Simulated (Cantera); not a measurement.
Mixture: C2H4 : O2 : N2 = 1 : 5.77 : 25.4 (molar parts), at 0.296 atm, adiabatic and at constant volume. Ignition delay is the time to a rise of 400 K.

Computed with Cantera and GRI-Mech 3.0 (53 species, 325 reactions). GRI-Mech 3.0 was tuned for natural gas; its chemistry of ethylene as a main component is partial and can be far from experiment.

### Question
Predict: delay at 1200 K; delay at 1400 K; delay at 1600 K; delay at 1800 K; delay at 2000 K; apparent activation energy between 1800 and 2000 K.

### Answer
delay at 1200 K: 0.685 ms
delay at 1400 K: 0.204 ms
delay at 1600 K: 94.6 µs
delay at 1800 K: 52.6 µs
delay at 2000 K: 32.1 µs
apparent activation energy between 1800 and 2000 K: 74 kJ/mol
